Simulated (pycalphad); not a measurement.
**Effect of Si content in Mg-Al-Si-Cu**

Source of the numbers: pycalphad with the COST 507 light-alloy database (1999); pressure 1 atm. The data set is of 1999 and partly superseded. The system is extrapolated from its subsystems; higher-order compounds may be missing. Amounts are mole fractions of atoms.

```json
[
 {"alloy": "Mg-1.58Al-4.47Si-1.29Cu (at.%)", "liquidus (K)": "1026", "first solid": "MG2SI", "solidus (K)": "795", "phases at 725 K": "hcp 0.83, MG2SI 0.13, LAVES_C15 0.03"},
 {"alloy": "Mg-1.58Al-6.7Si-1.29Cu (at.%)", "liquidus (K)": "1084", "first solid": "MG2SI", "solidus (K)": "795", "phases at 725 K": "hcp 0.77, MG2SI 0.20, LAVES_C15 0.03"},
 {"alloy": "Mg-1.58Al-8.93Si-1.29Cu (at.%)", "liquidus (K)": "1130", "first solid": "MG2SI", "solidus (K)": "794", "phases at 725 K": "hcp 0.70, MG2SI 0.27, LAVES_C15 0.03"},
 {"alloy": "Mg-1.58Al-13.4Si-1.29Cu (at.%)", "liquidus (K)": "1203", "first solid": "MG2SI", "solidus (K)": "795", "phases at 725 K": "hcp 0.56, MG2SI 0.40, LAVES_C15 0.03"},
 {"alloy": "Mg-1.58Al-17.86Si-1.29Cu (at.%)", "liquidus (K)": "[?]", "first solid": "MG2SI", "solidus (K)": "[?]", "phases at 725 K": "[?]"},
 {"alloy": "Mg-1.58Al-26.79Si-1.29Cu (at.%)", "liquidus (K)": "1324", "first solid": "MG2SI", "solidus (K)": "776", "phases at 725 K": "MG2SI 0.80, hcp 0.16, LAVES_C36 0.03, LAVES_C15 0.01"}
]
```

Q: Complete the blanks.

A: 
- Mg-1.58Al-17.86Si-1.29Cu (at.%), liquidus (K): 1258
- Mg-1.58Al-17.86Si-1.29Cu (at.%), solidus (K): 793
- Mg-1.58Al-17.86Si-1.29Cu (at.%), phases at 725 K: MG2SI 0.54, hcp 0.43, LAVES_C15 0.03

Database names, with the compositions (at.%) that they take in these runs: MG2SI: Mg 67 Si 33; LAVES_C15: Cu 36-40 Mg 33 Al 26-31; LAVES_C36: Al 32-36 Cu 31-35 Mg 33.
